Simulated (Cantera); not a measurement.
An adiabatic, constant-pressure homogeneous reactor starts with 6.28 % C2H4, 19.6 % O2, 74.1 % N2, equivalence ratio 0.96, at 1275 K and 0.355 atm.

Detailed kinetics in Cantera: GRI-Mech 3.0 (53 species, 325 reactions). GRI-Mech 3.0 was tuned for natural gas; its chemistry of ethylene as a main component is partial and can be far from experiment.

One state of this run: T (K) = 2653; x C2H4 = <1e-12; x O2 = 0.0296; x CO = 0.0524; x H2 = 0.0112; x NO2 = 9.65e-7; x NO = 0.00565; x OH = 0.0177. x: mole fraction; the columns are a selection and need not sum to one.

Q: Which value of t (s) does it belong to?
(A) 1.34e-5
(B) 0.00560
(C) 0.000500
(D) 0.700

A: B, 0.00560
